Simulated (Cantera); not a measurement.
A Cantera script and its output.

```python
import numpy as np
import cantera as ct

gas = ct.Solution("gri30.yaml")
gas.TPX = 1300, 500000, {'C2H4': 0.0027, 'O2': 0.0041, 'N2': 1}
reactor = ct.IdealGasConstPressureReactor(gas, energy="off", clone=False)
net = ct.ReactorNet([reactor])
net.rtol, net.atol = 1e-08, 1e-18
show = ['C2H4', 'O2', 'CH3', 'C2H2', 'NO2', 'CH2O', 'OH']
times = np.geomspace(2e-06, 20, 10)

steps = ct.SolutionArray(gas, extra=["t"])
rows = []
print(f"{'t/s':>10s}{'T/K':>9s}{'P/Pa':>11s}" + "".join(f"{s:>11s}" for s in show))
for t in times:
    while net.time < t:
        t_next = net.step()
        steps.append(gas.state, t=t_next)
    rows.append([np.interp(t, steps.t, y) for y in (steps.T, steps.P, *steps(*show).X.T)])
    print(f"{t:10.3e}{rows[-1][0]:9.1f}{rows[-1][1]:11.4g}" + "".join(f"{x:11.3e}" for x in rows[-1][2:]))
rate = np.gradient(steps.T, steps.t)
print("integrator steps:", len(steps.t))
if steps.T.max() > steps.T[0] + 200:
    print(f"time of steepest temperature rise: {steps.t[rate.argmax()]:.4e} s")
gas.TPX = 1300, 500000, {'C2H4': 0.0027, 'O2': 0.0041, 'N2': 1}
gas.equilibrate("TP")
print(f"equilibrium (TP): T = {gas.T:.1f} K  " + "  ".join(f"{s} {gas[s].X[0]:.3e}" for s in show))
```

Result:

```
       t/s      T/K       P/Pa       C2H4         O2        CH3       C2H2        NO2       CH2O         OH
 2.000e-06   1300.0      5e+05  2.682e-03  4.072e-03  1.439e-13  1.527e-09  4.466e-31  2.182e-13  8.086e-14
 1.199e-05   1300.0      5e+05  2.682e-03  4.072e-03  6.747e-12  9.156e-09  2.145e-28  4.375e-12  2.185e-12
 7.188e-05   1300.0      5e+05  2.682e-03  4.072e-03  1.303e-09  5.582e-08  4.220e-24  6.864e-10  1.923e-10
 4.309e-04   1300.0      5e+05  1.533e-03  3.037e-03  2.647e-05  2.262e-04  1.396e-10  5.540e-05  5.190e-06
 2.583e-03   1300.0      5e+05  4.330e-04  1.327e-03  9.209e-06  3.584e-04  2.047e-10  1.407e-05  7.066e-07
 1.549e-02   1300.0      5e+05  1.086e-04  4.408e-04  2.831e-06  3.078e-04  1.203e-10  2.974e-06  8.109e-08
 9.283e-02   1300.0      5e+05  3.220e-05  1.163e-04  8.043e-07  2.693e-04  3.267e-11  5.238e-07  9.587e-09
 5.565e-01   1300.0      5e+05  1.081e-05  2.204e-05  2.135e-07  2.571e-04  4.570e-12  7.504e-08  1.665e-09
 3.336e+00   1300.0      5e+05  6.845e-06  1.984e-06  6.645e-08  2.525e-04  2.618e-13  7.913e-09  4.581e-10
 2.000e+01   1300.0      5e+05  7.383e-06  5.872e-10  5.043e-08  2.506e-04  2.103e-17  1.603e-09  3.335e-10
integrator steps: 2112
equilibrium (TP): T = 1300.0 K  C2H4 1.934e-17  O2 3.171e-16  CH3 3.537e-14  C2H2 3.713e-16  NO2 1.628e-20  CH2O 3.650e-11  OH 1.795e-10
```

Cantera simulation using GRI-Mech 3.0 (53 species, 325 reactions); the numbers are that mechanism's predictions, not measurements. GRI-Mech 3.0 was tuned for natural gas; its chemistry of ethylene as a main component is partial and can be far from experiment.
